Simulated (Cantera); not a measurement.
## Nitride etching: Si3N4 + H2O + H2

A closed system holds: 1 mol Si3N4, a varied amount of H2O, 0.64 mol H2, equilibrated at 0.0353 Torr.

Equilibrium computed with Cantera from the NASA thermochemical tables; the gas is ideal and each condensed phase is pure. Candidate condensed phases: H2O, Si, SiO2, Si2N2O, Si3N4; 35 gas species. Mutual solubility and eutectic melting of coexisting phases are not modelled. The tables hold silica as quartz up to 1696 K and as liquid above; real silica turns to tridymite and cristobalite and melts near 1996 K. Kinetics and transport are ignored.

Task: Map the stable condensed phases over T = 977, 1027, 1077, 1127, 1177, 1227, 1277, 1327, 1377 °C and n(H2O) in mol = 2.5, 3.2, 3.9, 4.9, 6.1, 7.6, 9.5, 12, 15.

Result: 
```
T in °C \ n(H2O) in mol
         2.5 3.2 3.9 4.9 6.1 7.6 9.5  12  15
   1377    A   B   B   B   B   B   B   B   B
   1327    A   B   B   B   B   B   B   B   B
   1277    A   B   B   B   B   B   B   B   B
   1227    C   B   B   B   B   B   B   B   B
   1177    C   B   B   B   B   B   B   B   B
   1127    D   D   D   D   B   B   B   B   B
   1077    D   D   D   D   B   B   B   B   B
   1027    D   D   D   D   B   B   B   B   B
    977    D   D   D   D   B   B   B   B   B
```
A: Si; B: SiO2; C: Si2N2O; D: SiO2 + Si2N2O.
